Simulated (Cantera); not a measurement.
Standard-state values (1 bar) from the NASA 1993 polynomials, evaluated with Cantera. Values are per mole of reaction as written; species without (g) are pure solids or liquids, kept so even where they would boil at 1 bar. VO: taken at fixed stoichiometry.

2 VO + H2O2(g) = 2 VO2(g) + 2 H(g)

```tsv
T (K)	ΔH° (kJ)	ΔS° (J/K)	ΔG° (kJ)	log10 K
773	964.6	436.4	627.2	-42.38
873	962.3	433.6	583.7	-34.93
973	959.5	430.7	540.5	-29.02
1073	___	___	___	___
1173	___	___	___	___
1273	948.9	421.2	412.7	-16.93
1373	944.5	417.9	370.7	-14.10
```

### Question
Complete the blanks.

### Answer

- 1073, ΔH° (kJ): 956.4
- 1073, ΔS° (J/K): 427.6
- 1073, ΔG° (kJ): 497.6
- 1073, log10 K: -24.22
- 1173, ΔH° (kJ): 952.9
- 1173, ΔS° (J/K): 424.4
- 1173, ΔG° (kJ): 455.0
- 1173, log10 K: -20.26
